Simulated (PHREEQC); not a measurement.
PHREEQC input (ion-association model, phreeqc.dat):

```
SOLUTION 1
  temp 64
  units mmol/kgw
  pH 7 charge
  S(-2) 3
  Na 3
  C(4) 1 CO2(g) -3.5
END
```

Output (species under 1e-10 mol/kgw left out):

```
Initial solution 1.

-----------------------------Solution composition------------------------------

	Elements           Molality       Moles

	C(4)              1.678e-04   1.678e-04  Equilibrium with CO2(g)
	Na                3.000e-03   3.000e-03
	S(-2)             3.000e-03   3.000e-03

----------------------------Description of solution----------------------------

                                       pH  =   7.787      Charge balance
                                       pe  =   4.000
    Specific Conductance (µS/cm,  64°C)  = 663
                        Density (g/cm³)  =   0.98119
                               Volume (L)  =   1.01935
                        Activity of water  =   1.000
                 Ionic strength (mol/kgw)  =   3.001e-03
                       Mass of water (kg)  =   1.000e+00
                 Total alkalinity (eq/kg)  =   3.000e-03
                       Total CO2 (mol/kg)  =   1.678e-04
                       Temperature (°C)  =  64.00
                  Electrical balance (eq)  =  -4.726e-17
 Percent error, 100*(Cat-|An|)/(Cat+|An|)  =  -0.00
                               Iterations  =   5
                                  Total H  = 1.110158e+02
                                  Total O  = 5.550672e+01

----------------------------Distribution of species----------------------------

                                               Log       Log       Log    mole V
   Species          Molality    Activity  Molality  Activity     Gamma  cm³/mol

   OH-             7.803e-06   7.310e-06    -5.108    -5.136    -0.028     -4.02
   H+              1.733e-08   1.632e-08    -7.761    -7.787    -0.026      0.00
   H2O             5.551e+01   9.999e-01     1.744    -0.000     0.000     18.36
C(4)          1.678e-04
   HCO3-           1.616e-04   1.517e-04    -3.792    -3.819    -0.027     25.80
   CO2             4.894e-06   4.897e-06    -5.310    -5.310     0.000     36.42
   CO3-2           8.753e-07   6.798e-07    -6.058    -6.168    -0.110     -6.52
   NaCO3-          2.164e-07   2.028e-07    -6.665    -6.693    -0.028     -0.17
   NaHCO3          1.973e-07   1.975e-07    -6.705    -6.705     0.000      1.80
Na            3.000e-03
   Na+             3.000e-03   2.813e-03    -2.523    -2.551    -0.028     -0.16
   NaCO3-          2.164e-07   2.028e-07    -6.665    -6.693    -0.028     -0.17
   NaHCO3          1.973e-07   1.975e-07    -6.705    -6.705     0.000      1.80
S(-2)         3.000e-03
   HS-             2.828e-03   2.649e-03    -2.549    -2.577    -0.028     21.08
   H2S             1.720e-04   1.722e-04    -3.764    -3.764     0.000     37.26
   S-2             2.684e-07   2.081e-07    -6.571    -6.682    -0.111     (0)

------------------------------Saturation indices-------------------------------

  Phase               SI** log IAP   log K(337 K,   1 atm)

  CO2(g)           -3.50     -5.31   -1.81  CO2	 Pressure   0.0 atm, phi 1.000
  H2(g)           -23.74    -26.87   -3.14  H2
  H2O(g)           -0.63     -0.00    0.63  H2O
  H2S(g)           -2.43    -10.36   -7.93  H2S
  O2(g)           -24.43    -27.50   -3.08  O2
  Sulfur           15.73     19.81    4.08  S

**For a gas, SI = log10(fugacity). Fugacity = pressure * phi / 1 atm.
  For ideal gases, phi = 1.
```

Precipitation was switched off in this run. Complexes and solids missing from the database can't appear. Away from 25 °C the constants follow the database's enthalpies or fits; those with neither stay at their 25 °C values. Rows of some solids may be left out of the saturation table. The pe isn't typed and stays at its default of 4, so the indices of metals, sulfur and redox gases mean little. Solids whose constants lack an enthalpy keep their 25 °C log K in the table.
